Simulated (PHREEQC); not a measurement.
Synthetic water in mmol/kgw, 20 °C, pH 7.17, pe 10.5:

```tsv
constituent	mmol/kgw
Na	54.9
K	19.2
Ca	1.69
Mg	18.9
Cl	109
S(6)	3.48
Alkalinity (meq/kgw)	1.26
F	0.0165
Sr	0.553
```

Valence states are taken as typed.

Equilibrium calculation in PHREEQC: ion-association model, wateq4f.dat.

| quantity | before | after |
|---|---|---|
| Mg+2 (mol/kgw) | 0.0178 | 0.0173 |
| SO4-2 (mol/kgw) | 0.00213 | 0.00163 |
| Ca+2 (mol/kgw) | 0.00161 | 0.00161 |
| HCO3- (mol/kgw) | 0.00113 | 0.00109 |
| MgSO4 (mol/kgw) | 0.000971 | 0.00148 |
| Sr+2 (mol/kgw) | 0.000526 | 0.000520 |
| SI of Celestite (SrSO4) | -0.24 | -0.27 |
| SI of Magnesite (MgCO3) | -0.48 | +0.16 |

Name the change that produced these shifts.
(A) pH from 7.17 to 7.67 at the same alkalinity
(B) all concentrations times 4 at the same typed pH
(C) temperature from 20 to 55 °C at the same typed pH

C, temperature from 20 to 55 °C at the same typed pH

Precipitation was switched off in this run. Some of these states are supersaturated (in Magnesite (slow to form), for instance). At this temperature some constants are extrapolated from 25 °C, and those without enthalpy data are left unchanged.
